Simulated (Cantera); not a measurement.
A freely propagating, adiabatic, planar premixed flame of 13.6 % CH₄, 18.1 % O₂, 68.3 % N₂, unburnt at 450 K and 1.01 bar; mixture-averaged transport, grid criteria slope 0.08 and curve 0.16, no radiation.

Detailed kinetics in Cantera: GRI-Mech 3.0 (53 species, 325 reactions). Burning velocities carry a grid error of a few per cent, more on coarse grids.

x: mole fraction of selected species; z is measured from the peak of heat release.

```
z (mm)  T (K)  u (m/s)     x CH₄      x O₂    x C₂H₆   x H₂O₂    x CH₂O       x C₂H
------  -----  -------  --------  --------  --------  -------  --------  ----------
-2.84     451    0.242     0.136     0.180   1.23e-7  3.06e-8   2.24e-7       <1e-8
-1.89     457    0.247     0.134     0.179   1.56e-6  2.53e-7   2.51e-6       <1e-8
-1.42     481    0.262     0.131     0.176   1.18e-5  1.22e-6   1.67e-5       <1e-8
-0.947    610    0.337     0.120     0.165  0.000131  6.39e-6  0.000149       <1e-8
-0.473   1065    0.604    0.0814     0.120   0.00109  1.45e-5  0.000809       <1e-8
-0.237   1436    0.826    0.0473    0.0754   0.00152  4.70e-6  0.000876       <1e-8
0        1768     1.03    0.0163    0.0298  0.000368  8.64e-7  0.000352  (withheld)
0.237    1923     1.12   0.00468   0.00806   2.88e-5  1.95e-7  0.000102  (withheld)
0.473    1973     1.15   0.00213   0.00222   4.68e-6  4.55e-8   3.75e-5  (withheld)
0.947    1998     1.17   0.00112  0.000272   6.56e-7    <1e-8   1.09e-5  (withheld)
1.89     2007     1.17  0.000781   1.60e-5   1.32e-7    <1e-8   3.83e-6  (withheld)
3.79     2008     1.17  0.000575   6.91e-7   4.39e-8    <1e-8   1.96e-6  (withheld)
7.57     2007     1.17  0.000350   3.27e-7   1.45e-8    <1e-8   1.05e-6  (withheld)
```

Problem. What belongs in the gaps?

Solution. 
- 0, x C₂H: 3.67e-7
- 0.237, x C₂H: 1.09e-6
- 0.473, x C₂H: 9.69e-7
- 0.947, x C₂H: 5.14e-7
- 1.89, x C₂H: 2.27e-7
- 3.79, x C₂H: 1.13e-7
- 7.57, x C₂H: 5.20e-8
